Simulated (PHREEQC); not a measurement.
Part of a PHREEQC output (Pitzer model, pitzer.dat) (species under 1e-09 mol/kgw left out):

```
Initial solution 1.

-----------------------------Solution composition------------------------------

	Elements           Molality       Moles

	Cl                1.600e+00   1.600e+00
	K                 3.800e-01   3.800e-01
	S(6)              1.900e-01   1.900e-01

----------------------------Description of solution----------------------------

                                       pH  =  -0.316      Charge balance
                                       pe  =   4.000
    Specific Conductance (µS/cm,  25°C)  = 361331
                        Density (g/cm³)  =   1.04469
                               Volume (L)  =   1.04476
                        Activity of water  =   0.931
                 Ionic strength (mol/kgw)  =   1.867e+00
                       Mass of water (kg)  =   1.000e+00
                 Total alkalinity (eq/kg)  =  -1.600e+00
                       Temperature (°C)  =  25.00
                  Electrical balance (eq)  =   5.142e-09
 Percent error, 100*(Cat-|An|)/(Cat+|An|)  =   0.00
                               Iterations  =  22
                         Gamma iterations  =   5
                      Osmotic coefficient  =   1.09619
                         Density of water  =   0.99704
                                  Total H  = 1.126124e+02
                                  Total O  = 5.626622e+01

----------------------------Distribution of species----------------------------

                                                    MacInnes  MacInnes
                                MacInnes       Log       Log       Log    mole V
   Species          Molality    Activity  Molality  Activity     Gamma  cm³/mol

   H+              1.448e+00   2.072e+00     0.161     0.316     0.156      0.00
   H2O             5.551e+01   9.310e-01     1.744    -0.031     0.000     18.07
Cl            1.600e+00
   Cl-             1.600e+00   9.212e-01     0.204    -0.036    -0.240     19.25
K             3.800e-01
   K+              3.800e-01   3.126e-01    -0.420    -0.505    -0.085     10.27
S(6)          1.900e-01
   HSO4-           1.517e-01   1.057e-01    -0.819    -0.976    -0.157     41.38
   SO4-2           3.826e-02   5.355e-04    -1.417    -3.271    -1.854     21.05

------------------------------Saturation indices-------------------------------

  Phase               SI** log IAP   log K(298 K,   1 atm)

  Arcanite         -2.40     -4.28   -1.88  K2SO4
  H2O(g)           -1.53     -0.03    1.50  H2O
  Misenite        -14.23    -25.04  -10.81  K8H6(SO4)7
  Sylvite          -1.44     -0.54    0.90  KCl

**For a gas, SI = log10(fugacity). Fugacity = pressure * phi / 1 atm.
  For ideal gases, phi = 1.
```

**Question.** What share of the S does its main species hold, and what mean charge does dissolved S carry?

**Answer.** HSO4- holds 80 % of the S; over all its species the charge per S is -1.20.

No solid was allowed to form. Complexes and solids missing from the database can't appear. In brines, pH and single-ion activities rest on the MacInnes convention. Rows of some solids may be left out of the saturation table. The pe isn't typed and stays at its default of 4, so the indices of metals, sulfur and redox gases mean little.
